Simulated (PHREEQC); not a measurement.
Part of a PHREEQC output (ion-association model, phreeqc.dat) (species under 1e-09 mol/kgw left out):

```
Initial solution 1.

-----------------------------Solution composition------------------------------

	Elements           Molality       Moles

	F                 3.932e-02   3.932e-02
	N(-3)             1.600e-04   1.600e-04

----------------------------Description of solution----------------------------

                                       pH  =   2.305      Charge balance
                                       pe  =   4.000
    Specific Conductance (µS/cm,  25°C)  = 2023
                        Density (g/cm³)  =   0.99741
                               Volume (L)  =   1.00339
                        Activity of water  =   0.999
                 Ionic strength (mol/kgw)  =   5.475e-03
                       Mass of water (kg)  =   1.000e+00
                 Total alkalinity (eq/kg)  =  -3.916e-02
                       Temperature (°C)  =  25.00
                  Electrical balance (eq)  =  -2.412e-14
 Percent error, 100*(Cat-|An|)/(Cat+|An|)  =  -0.00
                               Iterations  =   8
                                  Total H  = 1.110522e+02
                                  Total O  = 5.550622e+01

----------------------------Distribution of species----------------------------

                                               Log       Log       Log    mole V
   Species          Molality    Activity  Molality  Activity     Gamma  cm³/mol

   H+              5.315e-03   4.949e-03    -2.275    -2.305    -0.031      0.00
   H2O             5.551e+01   9.992e-01     1.744    -0.000     0.000     18.07
F             3.932e-02
   HF              3.323e-02   3.327e-02    -1.479    -1.478     0.001     12.50
   F-              4.856e-03   4.482e-03    -2.314    -2.349    -0.035     -1.28
   HF2-            6.191e-04   5.721e-04    -3.208    -3.243    -0.034     22.10
N(-3)         1.600e-04
   NH4+            1.600e-04   1.474e-04    -3.796    -3.831    -0.036     18.00

------------------------------Saturation indices-------------------------------

  Phase               SI** log IAP   log K(298 K,   1 atm)

  H2(g)           -12.66    -15.76   -3.10  H2
  H2O(g)           -1.50     -0.00    1.50  H2O
  NH3(g)          -12.57    -10.77    1.80  NH3
  O2(g)           -57.97    -60.86   -2.89  O2

**For a gas, SI = log10(fugacity). Fugacity = pressure * phi / 1 atm.
  For ideal gases, phi = 1.
```

Problem. What share of the F does its main species hold, and what mean charge does dissolved F carry?

Solution. HF holds 85 % of the F; over all its species the charge per F is -0.14.

No solid was allowed to form. Complexes and solids missing from the database can't appear. Rows of some solids may be left out of the saturation table. The pe isn't typed and stays at its default of 4, so the indices of metals, sulfur and redox gases mean little. The printed conductance leaves out ions that have no diffusion coefficient in the database.
